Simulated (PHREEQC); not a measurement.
0.63 g of hydrous ferric oxide (600 m²/g; 0.2 weak and 0.005 strong sites per Fe, Dzombak-Morel constants, diffuse double layer) in 1 kg of water with 0.3 mol/kgw of an inert sodium salt and 0.00034 mol/kgw CdCl2 and 1.3e-05 mol/kgw NaH2PO4, at 25 °C; the pH is set by adding NaOH or the inert anion's acid. Oxygen alone is held at its pressure in air (log pO2 = -0.68). The system is closed to CO2. Nothing may precipitate in this run.

The series has 17 steps of pH, from 3 to 9.

The numbers come from PHREEQC with the ion-association model, wateq4f.dat.

### Question
Near which pH is half of the Cd sorbed, and on which side is more sorbed?

### Answer
Near pH 7.2, with more sorbed at higher pH.

### Question
At which pH does the surface charge pass through zero?

### Answer
Near pH 8.6.

H3PO4, which wateq4f.dat lacks, is added to it with the constant of phreeqc.dat. The database has no phosphate complexes of Cd. The oxide is taken as insoluble; below pH 4 it would dissolve.
